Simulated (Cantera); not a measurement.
Cantera run:

```python
import numpy as np
import cantera as ct

gas_names = """
    H HNO HNO2 HNO3 HO2 H2 H2O H2O2 N NH NH2 NH3 NH2OH NO NO2 NO3 N2 N2H2 N2H4 N2O O OH O2 O3 Ti TiO
    TiO2
""".split()
cond_names = """
    H2O(s) H2O(L) Ti(a) Ti(b) Ti(L) TiN(s) TiN(L) TiO(a) TiO(b) TiO(L) TiO2(ru) TiO2(L) Ti2O3(a)
    Ti2O3(b) Ti2O3(L) Ti3O5(a) Ti3O5(b) Ti3O5(L) Ti4O7(s) Ti4O7(L)
""".split()


# ... load() reads the species with a 1 bar reference pressure and builds the phases ...
atoms = {
    'Ti': {'Ti': 1},
    'H2O': {'H': 2, 'O': 1},
    'N2': {'N': 2},
}
top_T = {}  # K; cautious upper limits of use, not melting points


# ... equilibrate(T, P, feed) seeds the gas with the atoms and calls Mixture.equilibrate('TP', solver="vcs", rtol=1e-11, max_steps=5000) ...
results = []
T = 1425  # K
P = 15  # Pa
for m in [0.31, 1.2, 2, 2.9, 3.8, 4.7, 5.5, 6.4, 7.3, 8.1]:
    feed = {'Ti': 1, 'H2O': m, 'N2': 48}  # mol
    mix = equilibrate(T, P, feed)
    results.append((T, P, feed, dict(zip(mix.species_names, mix.species_moles))))
    x = sorted(zip(gas.X, gas.species_names), reverse=True)
    print(f"T = {T:g} K  P = {P:g} Pa  n(H2O) = {m:g} mol  gas = {mix.phase_moles(0):.4g} mol")
    print("   x: " + "  ".join(f"{s} {v:.3e}" for v, s in x if v > 1e-06))
    print("   condensed (mol): " + ("  ".join(f"{mix.phase(i).name} {mix.phase_moles(i):.4g}"
          for i in range(1, mix.n_phases) if mix.phase_moles(i) > 1e-12) or "none"))
```

Output:

```
T = 1425 K  P = 15 Pa  n(H2O) = 0.31 mol  gas = 47.91 mol
   x: N2 9.935e-01  H2 6.447e-03  H 4.472e-05
   condensed (mol): TiN(s) 0.7934  Ti2O3(b) 0.1033
T = 1425 K  P = 15 Pa  n(H2O) = 1.2 mol  gas = 49.1 mol
   x: N2 9.755e-01  H2 2.439e-02  H 8.699e-05  H2O 2.621e-06
   condensed (mol): TiN(s) 0.2001  Ti2O3(b) 0.4
T = 1425 K  P = 15 Pa  n(H2O) = 2 mol  gas = 50 mol
   x: N2 9.599e-01  H2 3.959e-02  H2O 3.561e-04  H 1.108e-04
   condensed (mol): TiO2(ru) 0.9288  Ti4O7(s) 0.01781
T = 1425 K  P = 15 Pa  n(H2O) = 2.9 mol  gas = 50.9 mol
   x: N2 9.430e-01  H2 3.924e-02  H2O 1.768e-02  H 1.103e-04  OH 1.087e-06
   condensed (mol): TiO2(ru) 1
T = 1425 K  P = 15 Pa  n(H2O) = 3.8 mol  gas = 51.8 mol
   x: N2 9.266e-01  H2 3.855e-02  H2O 3.474e-02  H 1.094e-04  OH 2.155e-06
   condensed (mol): TiO2(ru) 1
T = 1425 K  P = 15 Pa  n(H2O) = 4.7 mol  gas = 52.7 mol
   x: N2 9.108e-01  H2O 5.123e-02  H2 3.790e-02  H 1.084e-04  OH 3.205e-06
   condensed (mol): TiO2(ru) 1
T = 1425 K  P = 15 Pa  n(H2O) = 5.5 mol  gas = 53.5 mol
   x: N2 8.971e-01  H2O 6.541e-02  H2 3.733e-02  H 1.076e-04  OH 4.123e-06
   condensed (mol): TiO2(ru) 1
T = 1425 K  P = 15 Pa  n(H2O) = 6.4 mol  gas = 54.4 mol
   x: N2 8.823e-01  H2O 8.087e-02  H2 3.671e-02  H 1.067e-04  OH 5.140e-06
   condensed (mol): TiO2(ru) 1
T = 1425 K  P = 15 Pa  n(H2O) = 7.3 mol  gas = 55.3 mol
   x: N2 8.679e-01  H2O 9.583e-02  H2 3.611e-02  H 1.058e-04  OH 6.141e-06
   condensed (mol): TiO2(ru) 1
T = 1425 K  P = 15 Pa  n(H2O) = 8.1 mol  gas = 56.1 mol
   x: N2 8.556e-01  H2O 1.087e-01  H2 3.560e-02  H 1.051e-04  OH 7.017e-06
   condensed (mol): TiO2(ru) 1
```

Equilibrium computed with Cantera from the NASA thermochemical tables; the gas is ideal and each condensed phase is pure. Mutual solubility and eutectic melting of coexisting phases are not modelled. TiN: taken at fixed stoichiometry. Condensed phases not in the tables: Magnéli phases beyond Ti4O7.
